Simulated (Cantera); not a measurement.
Input: 1 mol FeS₂, 3.3 mol SO₃, a varied amount of N₂, held at 750 Torr.

Equilibrium computed with Cantera from the NASA thermochemical tables; the gas is ideal and each condensed phase is pure. Candidate condensed phases: Fe, FeO, FeS, FeSO₄, FeS₂, Fe₂O₃, Fe₂(SO₄)₃, Fe₃O₄, S; 19 gas species. Mutual solubility and eutectic melting of coexisting phases are not modelled. The tables' stoichiometric FeO is somewhat more stable than real wüstite, so its field is too wide. FeO, FeS: taken at fixed stoichiometry. The numbers say what is thermodynamically allowed, not how fast it happens.

Stable condensed phases, one row left out:

```
T in K \ n(N₂) in mol
         1.3 1.8 2.6 3.6 5.1 7.1  10  14  20  28  39
   1625    A   A   A   A   A   A   A   A   A   A   A
   1575    A   A   A   A   A   A   A   A   A   A   A
   1525    A   A   A   A   A   A   A   A   A   A   A
   1475    A   A   A   A   A   A   A   A   A   A   A
   1425    B   B   C   C   A   A   A   A   A   A   A
   1375    B   B   B   B   B   B   D   D   D   A   A
   1275    B   B   B   B   B   B   B   B   B   B   B
   1225    B   B   B   B   B   B   B   B   B   B   B
   1175    B   B   B   B   B   B   B   B   B   B   B
   1125    B   B   B   B   B   B   B   B   B   B   B
```

A: FeO; B: FeS + Fe₃O₄; C: FeO + Fe₃O₄; D: Fe₃O₄.

Give the row for 1325 K.

1.3: FeS + Fe₃O₄; 1.8: FeS + Fe₃O₄; 2.6: FeS + Fe₃O₄; 3.6: FeS + Fe₃O₄; 5.1: FeS + Fe₃O₄; 7.1: FeS + Fe₃O₄; 10: FeS + Fe₃O₄; 14: FeS + Fe₃O₄; 20: FeS + Fe₃O₄; 28: Fe₃O₄; 39: Fe₃O₄.
